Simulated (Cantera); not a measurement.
Feed: 1 mol SiH4, a varied amount of O3, held at 13.3 mbar.

These are equilibrium values from Cantera (NASA tables, ideal gas, pure condensed phases), not measurements of a reactor. Candidate condensed phases: H2O, Si, SiO2; 18 gas species. Mutual solubility and eutectic melting of coexisting phases are not modelled. The tables hold silica as quartz up to 1696 K and as liquid above; real silica turns to tridymite and cristobalite and melts near 1996 K. Equilibrium is a limit: real reactors are often held back by kinetics, nucleation or transport.

Stable condensed phases, one row left out:

```
T in K \ n(O3) in mol
         0.099  0.12  0.16   0.2  0.24  0.31  0.38  0.48   0.6  0.75  0.94   1.2   1.5
   1700      A     A     A     A     A     A     B     B     B     B     B     B     B
   1600      A     A     A     C     C     C     C     C     B     B     B     B     B
   1400      C     C     C     C     C     C     C     C     C     B     B     B     B
   1300      C     C     C     C     C     C     C     C     C     B     B     B     B
   1200      C     C     C     C     C     C     C     C     C     B     B     B     B
   1100      C     C     C     C     C     C     C     C     C     B     B     B     B
   1000      C     C     C     C     C     C     C     C     C     B     B     B     B
    900      C     C     C     C     C     C     C     C     C     B     B     B     B
```

A: Si; B: SiO2; C: Si + SiO2.

Question: Give the row for 1500 K.

Answer: 0.099: Si + SiO2; 0.12: Si + SiO2; 0.16: Si + SiO2; 0.2: Si + SiO2; 0.24: Si + SiO2; 0.31: Si + SiO2; 0.38: Si + SiO2; 0.48: Si + SiO2; 0.6: Si + SiO2; 0.75: SiO2; 0.94: SiO2; 1.2: SiO2; 1.5: SiO2.
